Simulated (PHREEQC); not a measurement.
Solution (67 °C): 1.4 mmol/kgw MgSO4. Closed to the air; pH follows from the charge balance.

Model: ion-association model, wateq4f.dat, run in PHREEQC.

Question: Give the saturation index SI = log(IAP/K) of Epsomite (MgSO4:7H2O), Brucite (Mg(OH)2), before anything precipitates. Which could form?

Answer: Epsomite -4.34; Brucite -4.74. All of them are undersaturated.

Away from 25 °C the constants follow the database's enthalpies or fits; those with neither stay at their 25 °C values.
